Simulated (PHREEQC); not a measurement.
Model water analysis in mg/L, 25 °C, pH 6.33, pe 8.9: Na 379; K 95.8; Ca 198; Mg 33.4; Cl 502; S(6) as SO4 222; Alkalinity as HCO3 822; Cd 1.8; Ba 2.75; Li 0.0887.

Valence states are taken as typed.

Model: ion-association model, wateq4f.dat, run in PHREEQC.

### Question
The ionic strength comes out as 0.0376 mol/kgw. What activity coefficients do Ba+2, Ca+2, CO3-2, Mg+2, HCO3- get?

### Answer
Ba+2 0.50, Ca+2 0.51, CO3-2 0.51, Mg+2 0.52, HCO3- 0.84.

Precipitation was switched off in this run. The solution is supersaturated, for example in Barite, Otavite, so a real one may precipitate; this is no full list. Complexes and solids missing from the database can't appear. The database's cadmium carbonate complexes are estimates of doubtful size.
